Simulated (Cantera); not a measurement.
Input: 1 mol Si, 0.014 mol CO2, 700 mol N2, a varied amount of H2O, at 0.100 bar.

Cantera equilibrium calculation (NASA polynomials, part measured and part estimated; ideal gas, pure solids and liquids). Candidate condensed phases: C, C6H6, C7H8, C8H18, H2O, Si, SiC, SiO2, Si2N2O, Si3N4; 151 gas species. N2 is the only nitrogen source here; it is nearly inert below about 1500 K, so the nitride shown seldom forms there in practice. Mutual solubility and eutectic melting of coexisting phases are not modelled. The tables hold silica as quartz up to 1696 K and as liquid above; real silica turns to tridymite and cristobalite and melts near 1996 K. Equilibrium is a limit: real reactors are often held back by kinetics, nucleation or transport.

What condenses at these points (T in K, n(H2O) in mol): (1823, 0.54); (1723, 0.54); (1723, 0.27); (1623, 2.2); (1423, 1.1); (1723, 3); (1123, 0.27); (1723, 0.82)?


| T (K) | n(H2O) in mol | condensed phases | Si condensed (%) |
|---|---|---|---|
| 1823 | 0.54 | Si3N4 | 43.6 |
| 1723 | 0.54 | Si2N2O + Si3N4 | 81.4 |
| 1723 | 0.27 | Si2N2O + Si3N4 | 81.4 |
| 1623 | 2.2 | SiO2 | 99.7 |
| 1423 | 1.1 | SiO2 + Si2N2O | 99.6 |
| 1723 | 3 | SiO2 | 99.4 |
| 1123 | 0.27 | C + Si2N2O + Si3N4 | 100.0 |
| 1723 | 0.82 | Si2N2O | 33.2 |
